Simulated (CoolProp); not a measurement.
A single-stage vapour-compression cycle with CF3OCH3 (HFE-143m): evaporating at 300.15 K (dew point), condensing at 320.15 K (bubble point), superheat 5 K, subcooling 2 K, compressor efficiency 0.9, no pressure losses. Each further row changes one setting.

Model: reference Helmholtz-energy equation of state, Akasaka 2012, in CoolProp.

```json
[
 {"case": "as stated", "cooling COP": "12.0", "pressure ratio": "1.71", "discharge temperature (K)": "326.1", "refrigerating effect (kJ/kg)": "154", "volumetric capacity (kJ/m³)": "4360"},
 {"case": "evaporating temperature 305.15 K", "cooling COP": "[?]", "pressure ratio": "[?]", "discharge temperature (K)": "[?]", "refrigerating effect (kJ/kg)": "157", "volumetric capacity (kJ/m³)": "[?]"},
 {"case": "condensing temperature 315.15 K", "cooling COP": "16.5", "pressure ratio": "1.51", "discharge temperature (K)": "320.9", "refrigerating effect (kJ/kg)": "162", "volumetric capacity (kJ/m³)": "4580"},
 {"case": "subcooling 7 K", "cooling COP": "12.6", "pressure ratio": "1.71", "discharge temperature (K)": "326.1", "refrigerating effect (kJ/kg)": "162", "volumetric capacity (kJ/m³)": "4580"},
 {"case": "superheat 15 K", "cooling COP": "[?]", "pressure ratio": "1.71", "discharge temperature (K)": "[?]", "refrigerating effect (kJ/kg)": "[?]", "volumetric capacity (kJ/m³)": "4420"},
 {"case": "compressor efficiency 0.8", "cooling COP": "[?]", "pressure ratio": "1.71", "discharge temperature (K)": "327.4", "refrigerating effect (kJ/kg)": "154", "volumetric capacity (kJ/m³)": "4360"}
]
```

**Question.** Complete the blanks.

**Answer.** 
- evaporating temperature 305.15 K, cooling COP: 16.7
- evaporating temperature 305.15 K, pressure ratio: 1.49
- evaporating temperature 305.15 K, discharge temperature (K): 325.8
- evaporating temperature 305.15 K, volumetric capacity (kJ/m³): 5130
- superheat 15 K, cooling COP: 12.2
- superheat 15 K, discharge temperature (K): 335.8
- superheat 15 K, refrigerating effect (kJ/kg): 165
- compressor efficiency 0.8, cooling COP: 10.7
